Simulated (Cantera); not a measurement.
A closed system holds: 1 mol Ti(NMe2)4, 0.11 mol O2, held at 1250 °C and 0.133 bar.

Equilibrium computed with Cantera from the NASA thermochemical tables; the gas is ideal and each condensed phase is pure. Candidate condensed phases: C, C6H6, C7H8, C8H18, H2O, Ti, TiC, TiN, TiO, TiO2, Ti2O3, Ti3O5, Ti4O7; 139 gas species. The feed counts by its element totals alone. TiN: taken at fixed stoichiometry. The numbers say what is thermodynamically allowed, not how fast it happens.

Base state: H2 0.874, N2 0.109, CO 0.0160, HCN 0.000383, CH4 0.000235, H 5.92e-5, C2H2 (acetylene) 1.03e-5 (mole fractions); condensed: C(graphite) + TiN(s).

**Question.** What changes in the equilibrium state with this change: temperature from 1250 °C to 1877 °C?

**Answer.** 
| species | before | after |
|---|---|---|
| H2 | 0.874 | 0.828 |
| N2 | 0.109 | 0.135 |
| CO | 0.0160 | 0.0154 |
| H | 5.92e-5 | 0.0105 |
| C2H2 (acetylene) | 1.03e-5 | 0.00160 |
| HNC | 6.96e-6 | 0.000625 |
| HCN | 0.000383 | 0.00854 |
| CH4 | 0.000235 | 2.68e-5 |
| C(graphite), mol | 7.77 | 6.60 |
| TiN(s), mol | 1.00 | 0 |
| TiC(s), mol | 0 | 1.000 |
TiC: taken at fixed stoichiometry.
